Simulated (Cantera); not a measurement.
Cantera with NASA thermochemical tables; ideal gases at 1 bar, condensed phases pure. Values are per mole of reaction as written; species without (g) are pure solids or liquids, kept so even where they would boil at 1 bar. VN, VO: taken at fixed stoichiometry.

Between 575 and 1575 K, where is each reaction favourable under standard conditions?
- 2 VO + 6 H(g) + 2 NO(g) = V2O4 + 2 NH3(g)
- 4 NH3(g) + 4 VO2(g) = O2(g) + 4 VN + 6 H2O(g)


- 2 VO + 6 H(g) + 2 NO(g) = V2O4 + 2 NH3(g): ΔG° is -1743 kJ at 575 K and -997 kJ at 1575 K; it stays negative (K > 1). ΔH° is -2196 kJ and ΔS° -761 J/K at 1575 K.
- 4 NH3(g) + 4 VO2(g) = O2(g) + 4 VN + 6 H2O(g): ΔG° is -1013 kJ at 575 K and -739 kJ at 1575 K; it stays negative (K > 1). ΔH° is -1134 kJ and ΔS° -251 J/K at 1575 K.
